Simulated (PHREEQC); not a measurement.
Leach liquor (model solution)

Consider water at 25 °C and 300 atm with 12 mmol/kgw HCl, 15 mmol/kgw FeSO4 and 64 mmol/kgw Fe2(SO4)3. Closed to the air; pH follows from the charge balance.

Computed with PHREEQC (ion-association model, phreeqc.dat).

Task: Give the saturation index SI = log(IAP/K) of Hematite (Fe2O3), Goethite (FeOOH), before anything precipitates. Which could form?

Result: Hematite +10.95; Goethite +4.49. Supersaturated: Hematite, Goethite. (pH 2.28.)

Under pressure, the constants of complexes without a molar volume in the database are unreliable.

A positive SI says that a solid can form, not how fast.
